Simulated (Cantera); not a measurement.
Predominance diagram of Fe at 1425 K against the partial pressures of O2 and S2 (log10, bar). Source: NASA polynomial tables (part measured, part estimated), evaluated in Cantera. Candidates: Fe(γ), FeO(s), FeS(s), Fe2O3(s), Fe3O4(s). Only these pure phases compete in this equilibrium. FeO, FeS: taken at fixed stoichiometry.

**Question.** Which phase is stable at these pairs, and which metal-bearing vapour leads over it? (-12, -2.5); (-11.5, -7.5); (-8.2, -11.2); (-10.4, -15); (-6.5, -8.8); (-6, -8.8); (-7.6, -5)

**Answer.** 
```csv
log p(O2),log p(S2),phase,chief vapour,log p (bar)
-12,-2.5,FeS(s),Fe,-8.9
-11.5,-7.5,FeO(s),Fe,-8.4
-8.2,-11.2,Fe3O4(s),Fe,-10.2
-10.4,-15,FeO(s),Fe,-8.9
-6.5,-8.8,Fe3O4(s),FeO,-10.9
-6,-8.8,Fe3O4(s),FeO,-11.0
-7.6,-5,Fe3O4(s),Fe,-10.6
```
